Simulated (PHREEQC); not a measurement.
PHREEQC input (ion-association model, phreeqc.dat):

```
SOLUTION 1
  temp 80
  units mg/kgw
  pH 3.99
  pe 8.2
  Na 192
  K 96.8
  Ca 44.8
  Mg 121
  Cl 215 charge
  S(6) 840 as SO4
  Pb 90
  Ba 0.568
END
```

Output (species under 1e-08 mol/kgw left out):

```
Initial solution 1.

-----------------------------Solution composition------------------------------

	Elements           Molality       Moles

	Ba                4.136e-06   4.136e-06
	Ca                1.118e-03   1.118e-03
	Cl                6.655e-03   6.655e-03  Charge balance
	K                 2.476e-03   2.476e-03
	Mg                4.977e-03   4.977e-03
	Na                8.352e-03   8.352e-03
	Pb                4.344e-04   4.344e-04
	S(6)              8.744e-03   8.744e-03

----------------------------Description of solution----------------------------

                                       pH  =   3.990
                                       pe  =   8.200
    Specific Conductance (µS/cm,  80°C)  = 4982
                        Density (g/cm³)  =   0.97319
                               Volume (L)  =   1.02922
                        Activity of water  =   0.999
                 Ionic strength (mol/kgw)  =   2.629e-02
                       Mass of water (kg)  =   1.000e+00
                 Total alkalinity (eq/kg)  =  -2.501e-04
                       Temperature (°C)  =  80.00
                  Electrical balance (eq)  =  -1.190e-10
 Percent error, 100*(Cat-|An|)/(Cat+|An|)  =  -0.00
                               Iterations  =   8
                                  Total H  = 1.110127e+02
                                  Total O  = 5.554119e+01

----------------------------Distribution of species----------------------------

                                               Log       Log       Log    mole V
   Species          Molality    Activity  Molality  Activity     Gamma  cm³/mol

   H+              1.180e-04   1.023e-04    -3.928    -3.990    -0.062      0.00
   H2O             5.551e+01   9.995e-01     1.744    -0.000     0.000     18.54
Ba            4.136e-06
   Ba+2            2.466e-06   1.236e-06    -5.608    -5.908    -0.300    -10.76
   BaSO4           1.670e-06   1.680e-06    -5.777    -5.775     0.003     (0)
Ca            1.118e-03
   Ca+2            8.268e-04   4.276e-04    -3.083    -3.369    -0.286    -18.29
   CaSO4           2.903e-04   2.920e-04    -3.537    -3.535     0.003      8.66
   CaHSO4+         6.756e-07   5.682e-07    -6.170    -6.246    -0.075     (0)
Cl            6.655e-03
   Cl-             6.573e-03   5.508e-03    -2.182    -2.259    -0.077     17.56
   PbCl+           8.168e-05   6.870e-05    -4.088    -4.163    -0.075      9.13
   PbCl2           2.504e-07   2.519e-07    -6.601    -6.599     0.003     37.49
K             2.476e-03
   K+              2.375e-03   1.988e-03    -2.624    -2.702    -0.077     10.10
   KSO4-           1.004e-04   8.514e-05    -3.998    -4.070    -0.071     34.08
Mg            4.977e-03
   MgSO4           2.605e-03   2.620e-03    -2.584    -2.582     0.003      7.00
   Mg+2            2.372e-03   1.247e-03    -2.625    -2.904    -0.279    -23.52
Na            8.352e-03
   Na+             8.203e-03   6.925e-03    -2.086    -2.160    -0.074      0.27
   NaSO4-          1.489e-04   1.263e-04    -3.827    -3.899    -0.071     10.39
Pb            4.344e-04
   Pb+2            1.980e-04   9.907e-05    -3.703    -4.004    -0.301    -16.18
   PbSO4           1.501e-04   1.510e-04    -3.824    -3.821     0.003     (0)
   PbCl+           8.168e-05   6.870e-05    -4.088    -4.163    -0.075      9.13
   Pb(SO4)2-2      4.295e-06   2.149e-06    -5.367    -5.668    -0.301     (0)
   PbCl2           2.504e-07   2.519e-07    -6.601    -6.599     0.003     37.49
   PbOH+           2.243e-08   1.887e-08    -7.649    -7.724    -0.075     (0)
S(6)          8.744e-03
   SO4-2           5.308e-03   2.711e-03    -2.275    -2.567    -0.292     15.79
   MgSO4           2.605e-03   2.620e-03    -2.584    -2.582     0.003      7.00
   CaSO4           2.903e-04   2.920e-04    -3.537    -3.535     0.003      8.66
   PbSO4           1.501e-04   1.510e-04    -3.824    -3.821     0.003     (0)
   NaSO4-          1.489e-04   1.263e-04    -3.827    -3.899    -0.071     10.39
   HSO4-           1.314e-04   1.105e-04    -3.881    -3.957    -0.075     41.47
   KSO4-           1.004e-04   8.514e-05    -3.998    -4.070    -0.071     34.08
   Pb(SO4)2-2      4.295e-06   2.149e-06    -5.367    -5.668    -0.301     (0)
   BaSO4           1.670e-06   1.680e-06    -5.777    -5.775     0.003     (0)
   CaHSO4+         6.756e-07   5.682e-07    -6.170    -6.246    -0.075     (0)

------------------------------Saturation indices-------------------------------

  Phase               SI** log IAP   log K(353 K,   1 atm)

  Anglesite         0.97     -6.57   -7.54  PbSO4
  Barite            1.03     -8.47   -9.51  BaSO4
  Gypsum           -1.20     -5.94   -4.74  CaSO4:2H2O
  H2(g)           -24.60    -27.73   -3.13  H2
  H2O(g)           -0.33     -0.00    0.33  H2O
  Halite           -6.03     -4.42    1.61  NaCl
  O2(g)           -18.83    -21.93   -3.11  O2
  Pb(OH)2          -2.58      3.98    6.55  Pb(OH)2
  Sylvite          -6.09     -4.96    1.13  KCl

**For a gas, SI = log10(fugacity). Fugacity = pressure * phi / 1 atm.
  For ideal gases, phi = 1.
```

No solid was allowed to form. The solution is supersaturated, for example in Barite, Anglesite, so a real one may precipitate; this is no full list. Complexes and solids missing from the database can't appear. Constants without temperature data keep their 25 °C values here. Rows of some solids may be left out of the saturation table. Solids whose constants lack an enthalpy keep their 25 °C log K in the table.
